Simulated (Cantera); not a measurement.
Cantera run:

```python
import numpy as np
import cantera as ct

gas_names = """
    NO NO2
""".split()
cond_names = """
    NbO(s) NbO(L) Nb(cr) Nb(L)
""".split()


# ... load() reads the species with a 1 bar reference pressure and builds the phases ...
species = {s.name: s for s in load("nasa_gas.yaml", gas_names) + load("nasa_condensed.yaml", cond_names)}
# Each term lists the table entries of one substance; the one whose range holds T is used.
reactions = {
    'NbO + NO(g) = Nb + NO2(g)':
        [(-1, ['NbO(s)', 'NbO(L)']), (-1, ['NO']), (1, ['Nb(cr)', 'Nb(L)']), (1, ['NO2'])],
}


def pick(names, T):
    return next(species[n] for n in names if species[n].thermo.min_temp <= T <= species[n].thermo.max_temp)


results = []
for label, terms in reactions.items():
    print(label)
    print("     T/K   dH/kJ  dS/(J/K)   dG/kJ   log10 K")
    for T in [300, 523, 548, 573, 598, 623, 648, 673]:
        used = [(nu, pick(names, T)) for nu, names in terms]
        dH = sum(nu * s.thermo.h(T) for nu, s in used) / 1e6
        dS = sum(nu * s.thermo.s(T) for nu, s in used) / 1e3
        dG = dH - T * dS / 1e3
        logK = -dG * 1e6 / (ct.gas_constant * T * np.log(10))
        results.append((label, T, dH, dS, dG, logK, [s.name for _, s in used]))
        print(f"{T:8g} {dH:8.1f} {dS:8.1f} {dG:8.1f} {logK:8.2f}")
```

Output:

```
NbO + NO(g) = Nb + NO2(g)
     T/K   dH/kJ  dS/(J/K)   dG/kJ   log10 K
     300    362.6     19.8    356.6   -62.09
     523    360.8     15.4    352.8   -35.23
     548    360.7     15.1    352.4   -33.59
     573    360.5     14.8    352.0   -32.09
     598    360.4     14.5    351.7   -30.72
     623    360.2     14.3    351.3   -29.45
     648    360.1     14.1    350.9   -28.29
     673    359.9     13.9    350.6   -27.21
```

Source: NASA polynomial tables (part measured, part estimated), evaluated in Cantera. NbO: taken at fixed stoichiometry. Condensed species are held in their standard states even where they would react or evaporate.
